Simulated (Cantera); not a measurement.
A Cantera script and what it prints.

```python
import numpy as np
import cantera as ct

gas_names = [...]  # 95 gases of nasa_gas.yaml made of C, F, H
cond_names = """
    C(gr) C6H6(L) C7H8(L) C8H18(L),n-octa
""".split()


# ... load() reads the species with a 1 bar reference pressure and builds the phases ...
atoms = {
    'CF4': {'C': 1, 'F': 4},
    'H2': {'H': 2},
    'CH4': {'C': 1, 'H': 4},
}
top_T = {'C(gr)': 4500}  # K; cautious upper limits of use, not melting points


# ... equilibrate(T, P, feed) seeds the gas with the atoms and calls Mixture.equilibrate('TP', solver="vcs", rtol=1e-11, max_steps=5000) ...
results = []
feed = {'CF4': 1, 'H2': 0.19, 'CH4': 0.025}  # mol
P = 1000  # Pa
for T in [2873, 2923, 2973, 3023, 3073, 3123, 3173, 3223, 3273, 3323, 3373, 3423]:
    mix = equilibrate(T, P, feed)
    results.append((T, P, feed, dict(zip(mix.species_names, mix.species_moles))))
    x = sorted(zip(gas.X, gas.species_names), reverse=True)
    print(f"T = {T:g} K  P = {P:g} Pa  gas = {mix.phase_moles(0):.4g} mol")
    print("   x: " + "  ".join(f"{s} {v:.3e}" for v, s in x if v > 1e-05))
    print("   condensed (mol): " + ("  ".join(f"{mix.phase(i).name} {mix.phase_moles(i):.4g}"
          for i in range(1, mix.n_phases) if mix.phase_moles(i) > 1e-12) or "none"))
```

It prints:

```
T = 2873 K  P = 1000 Pa  gas = 3.801 mol
   x: F 7.362e-01  HF 1.254e-01  CF 6.460e-02  CF2 6.290e-02  C3 7.571e-03  C 1.434e-03  H 9.157e-04  C2 7.500e-04  CF3 1.322e-04  C5 9.272e-05  C2F2 2.422e-05  C4 1.753e-05  CF4 1.526e-05
   condensed (mol): C(gr) 0.4401
T = 2923 K  P = 1000 Pa  gas = 3.883 mol
   x: F 7.379e-01  HF 1.222e-01  CF 7.242e-02  CF2 4.857e-02  C3 1.342e-02  C 2.389e-03  H 1.364e-03  C2 1.343e-03  C5 1.934e-04  CF3 7.880e-05  C4 3.621e-05  C2F2 2.177e-05  C2H 1.034e-05
   condensed (mol): C(gr) 0.3741
T = 2973 K  P = 1000 Pa  gas = 3.98 mol
   x: F 7.322e-01  HF 1.186e-01  CF 8.004e-02  CF2 3.706e-02  C3 2.333e-02  C 3.911e-03  C2 2.358e-03  H 2.012e-03  C5 3.932e-04  C4 7.294e-05  CF3 4.636e-05  C2F2 1.925e-05  C2H 1.912e-05
   condensed (mol): C(gr) 0.2365
T = 3023 K  P = 1000 Pa  gas = 4.104 mol
   x: F 7.187e-01  HF 1.140e-01  CF 8.655e-02  C3 3.894e-02  CF2 2.771e-02  C 6.252e-03  C2 4.002e-03  H 2.935e-03  C5 7.526e-04  C4 1.394e-04  C2H 3.415e-05  CF3 2.666e-05  C2F2 1.647e-05
   condensed (mol): none
T = 3073 K  P = 1000 Pa  gas = 4.166 mol
   x: F 7.281e-01  HF 1.110e-01  CF 8.277e-02  C3 4.060e-02  CF2 1.912e-02  C 8.463e-03  C2 4.936e-03  H 4.149e-03  C5 6.627e-04  C4 1.426e-04  C2H 4.340e-05  CF3 1.473e-05  C2F2 1.114e-05
   condensed (mol): none
T = 3123 K  P = 1000 Pa  gas = 4.22 mol
   x: F 7.351e-01  HF 1.079e-01  CF 7.852e-02  C3 4.148e-02  CF2 1.319e-02  C 1.127e-02  C2 5.971e-03  H 5.800e-03  C5 5.677e-04  C4 1.422e-04  C2H 5.406e-05
   condensed (mol): none
T = 3173 K  P = 1000 Pa  gas = 4.269 mol
   x: F 7.403e-01  HF 1.043e-01  CF 7.402e-02  C3 4.162e-02  C 1.480e-02  CF2 9.111e-03  H 7.998e-03  C2 7.098e-03  C5 4.751e-04  C4 1.386e-04  C2H 6.592e-05
   condensed (mol): none
T = 3223 K  P = 1000 Pa  gas = 4.318 mol
   x: F 7.441e-01  HF 1.002e-01  CF 6.939e-02  C3 4.108e-02  C 1.916e-02  H 1.085e-02  C2 8.302e-03  CF2 6.308e-03  C5 3.892e-04  C4 1.324e-04  C2H 7.851e-05  H2 1.318e-05
   condensed (mol): none
T = 3273 K  P = 1000 Pa  gas = 4.369 mol
   x: F 7.467e-01  HF 9.528e-02  CF 6.472e-02  C3 3.988e-02  C 2.447e-02  H 1.445e-02  C2 9.556e-03  CF2 4.380e-03  C5 3.119e-04  C4 1.238e-04  C2H 9.111e-05  H2 1.796e-05
   condensed (mol): none
T = 3323 K  P = 1000 Pa  gas = 4.425 mol
   x: F 7.484e-01  HF 8.949e-02  CF 6.005e-02  C3 3.806e-02  C 3.084e-02  H 1.883e-02  C2 1.082e-02  CF2 3.048e-03  C5 2.442e-04  C4 1.133e-04  C2H 1.027e-04  H2 2.366e-05
   condensed (mol): none
T = 3373 K  P = 1000 Pa  gas = 4.486 mol
   x: F 7.492e-01  HF 8.283e-02  CF 5.541e-02  C 3.835e-02  C3 3.565e-02  H 2.399e-02  C2 1.205e-02  CF2 2.125e-03  C5 1.863e-04  C2H 1.121e-04  C4 1.012e-04  H2 2.997e-05
   condensed (mol): none
T = 3423 K  P = 1000 Pa  gas = 4.554 mol
   x: F 7.492e-01  HF 7.540e-02  CF 5.081e-02  C 4.703e-02  C3 3.271e-02  H 2.980e-02  C2 1.317e-02  CF2 1.483e-03  C5 1.381e-04  C2H 1.182e-04  C4 8.813e-05  H2 3.639e-05
   condensed (mol): none
```

Method: chemical equilibrium by Gibbs-energy minimisation in Cantera with the NASA 1993 tables (ideal gas, pure condensed phases).
